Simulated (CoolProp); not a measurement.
The fluid at 293.15 K and 0.0625 MPa expands adiabatically to 0.0136 MPa with isentropic efficiency 1. The same conditions are run with several fluids, on thermodynamics alone (safety and materials aside).

Model: reference Helmholtz-energy equation of state of each fluid (R245fa: Akasaka 2015; methane: Setzmann 1991; R1234yf: Lemmon 2022; R410A: Lemmon 2003; R236FA: Pan 2012), in CoolProp. Blends and air are pseudo-pure fits.

Problem. Rank R245fa, methane, R1234yf, R410A, R236FA by work (kJ/kg), highest first.

Solution. methane (194), R410A (45.5), R1234yf (30.3), R245fa (25.8), R236FA (22.9)

```tsv
fluid	final temperature (K)	final density (kg/m³)
R245fa	260.3	0.849
methane	202.4	0.130
R1234yf	256.5	0.731
R410A	232.0	0.514
R236FA	262.9	0.952
```
